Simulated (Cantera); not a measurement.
Cantera with NASA thermochemical tables; ideal gases at 1 bar, condensed phases pure. Values are per mole of reaction as written; species without (g) are pure solids or liquids, kept so even where they would boil at 1 bar. NbO: taken at fixed stoichiometry.

N(g) + 2 NbO2 ⇌ NO2(g) + 2 NbO, with ΔH° = 312.1 kJ and ΔS° = 69.8 J/K at 300 K.

Q: How far is the shortcut ΔG° ≈ ΔH°(300 K) − T·ΔS°(300 K) from the full temperature-dependent value at 2225, 2300, 2375, 2450, 2525, 2600, 2675, 2750, 2825, 2900, 2975 K?

A: 
| T (K) | shortcut (kJ) | full (kJ) | difference (kJ) | difference in log10 K | condensed phases |
|---|---|---|---|---|---|
| 2225 | 156.7 | 229.4 | -72.8 | 1.71 | NbO2(l), NbO(l) |
| 2300 | 151.4 | 228.8 | -77.4 | 1.76 | NbO2(l), NbO(l) |
| 2375 | 146.2 | 228.2 | -82.0 | 1.80 | NbO2(l), NbO(l) |
| 2450 | 141.0 | 227.7 | -86.8 | 1.85 | NbO2(l), NbO(l) |
| 2525 | 135.7 | 227.2 | -91.5 | 1.89 | NbO2(l), NbO(l) |
| 2600 | 130.5 | 226.8 | -96.4 | 1.94 | NbO2(l), NbO(l) |
| 2675 | 125.2 | 226.5 | -101.2 | 1.98 | NbO2(l), NbO(l) |
| 2750 | 120.0 | 226.2 | -106.2 | 2.02 | NbO2(l), NbO(l) |
| 2825 | 114.8 | 225.9 | -111.1 | 2.06 | NbO2(l), NbO(l) |
| 2900 | 109.5 | 225.7 | -116.2 | 2.09 | NbO2(l), NbO(l) |
| 2975 | 104.3 | 225.5 | -121.2 | 2.13 | NbO2(l), NbO(l) |
The shortcut ignores heat capacities and the phase changes listed.
